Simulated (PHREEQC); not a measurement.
Consider water at 25 °C with 0.0042 mol KH2PO4 and 0.00085 mol HCl per kg of water. It is in equilibrium with CO2 at log p = -3.4 (atm). Otherwise closed; pH follows from the charge balance.

Equilibrium calculation in PHREEQC: ion-association model, phreeqc.dat.

```
quantity                   before    after
------------------------  -------  -------
pH                           3.28     3.31
ionic strength (mol/kgw)  0.00477  0.00473
HCO3- (mol/kgw)           1.22e-8  9.60e-9
```

Q: What was changed between the two runs?
A) 0.0016 mol/kgw HF added
B) HCl replaced by CaCl2 at the same molality
C) temperature from 25 to 45 °C
D) HCl from 0.00085 to 0.000765 mol/kgw
E) KH2PO4 left out

A: C, temperature from 25 to 45 °C

Precipitation was switched off in this run. At this temperature some constants are extrapolated from 25 °C, and those without enthalpy data are left unchanged.
